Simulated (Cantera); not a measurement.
A closed system holds: 1 mol Si, 1.1 mol HBr, equilibrated at 0.000140 bar.

Method: chemical equilibrium by Gibbs-energy minimisation in Cantera with the NASA 1993 tables (ideal gas, pure condensed phases). Candidate condensed phases: Br2, Si; 19 gas species. The tables' values for SiBr3, SiBr are old estimates; treat these amounts as uncertain. The numbers say what is thermodynamically allowed, not how fast it happens.

x: gas mole fraction; n: condensed amount in mol.

```tsv
T (K)	x H2	x SiBr2	x SiBr4	x HBr	x Br	x SiBr3	x SiHBr3	n Si(s)
600	0.665	4.34e-7	0.331	0.00123	2.72e-12	1.85e-6	0.00248	0.725
700	0.660	3.46e-5	0.329	0.00805	1.32e-9	4.12e-5	0.00292	0.726
800	0.644	?	0.320	?	?	0.000412	0.00319	0.731
900	0.602	?	?	?	?	0.00233	0.00316	0.738
1000	0.519	0.0695	0.218	0.183	8.25e-5	0.00784	0.00253	0.733
1100	0.415	0.224	0.0856	0.261	0.000697	0.0125	0.00119	0.675
1200	0.371	0.332	0.0126	0.274	0.00310	0.00782	0.000278	0.618
1300	0.369	0.355	0.00147	0.261	0.00966	0.00355	5.79e-5	0.603
1400	0.371	0.356	0.000212	0.246	0.0250	0.00166	1.40e-5	0.602
1500	0.371	0.342	3.69e-5	0.228	0.0560	0.000817	3.89e-6	0.611
```

Q: Fill in the missing entries.

A: 
- 800, x SiBr2: 0.000898
- 800, x HBr: 0.0320
- 800, x Br: 1.36e-7
- 900, x SiBr2: 0.0108
- 900, x SiBr4: 0.292
- 900, x HBr: 0.0895
- 900, x Br: 4.93e-6
